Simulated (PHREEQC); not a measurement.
4 g of hydrous ferric oxide (600 m²/g; 0.2 weak and 0.005 strong sites per Fe, Dzombak-Morel constants, diffuse double layer) in 1 kg of water with 0.3 mol/kgw of an inert sodium salt and 1.8e-05 mol CdCl2, at 25 °C; the pH is set by adding NaOH or the inert anion's acid. Oxygen alone is held at its pressure in air (log pO2 = -0.68). CO2 from the air is kept out. No solid was allowed to form.

Base run: PHREEQC, ion-association model, wateq4f.dat. Each further column changes one thing. The table gives surface charge σ (C/m²).

```csv
pH,base,background salt from 0.3 to 0.03 mol/kgw,oxide from 4 to 20 g/kgw
4,0.349,(withheld),0.350
5,0.270,(withheld),0.272
6,0.154,(withheld),0.155
6.5,0.106,0.048,0.106
7.5,0.034,0.014,0.034
8.5,-0.021,(withheld),-0.021
9.5,-0.087,-0.038,-0.088
10,-0.131,-0.062,-0.133
11,-0.244,-0.139,-0.246
12,-0.338,-0.265,-0.340
```

Q: Fill in the missing entries.

A: 
- 4, background salt from 0.3 to 0.03 mol/kgw: 0.276
- 5, background salt from 0.3 to 0.03 mol/kgw: 0.160
- 6, background salt from 0.3 to 0.03 mol/kgw: 0.075
- 8.5, background salt from 0.3 to 0.03 mol/kgw: -0.008
